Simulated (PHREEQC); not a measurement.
Arsenic or selenium liquor: an equilibrium model

Solution (25 °C): 1.4 mmol/kgw Na2HAsO4, 0.12 mmol/kgw H2SO4, 5.7 mmol/kgw NaCl and 6.6 mmol/kgw TMAH. Closed to the air; pH follows from the charge balance.

Equilibrium calculation in PHREEQC: ion-association model, wateq4f.dat.

This is a speciation only: nothing precipitates in the calculation.

Task: What pH, ionic strength does the model give?

Result: pH 11.67; ionic strength 0.0185 mol/kgw.

Task: In which forms is S present?

Result: SO4-2 98 %, NaSO4- 2.4 % of the S.

Species that the database lacks are ignored. (CH3)4N+ isn't in the database: it is added as a free cation with an ion size of 4 Å.
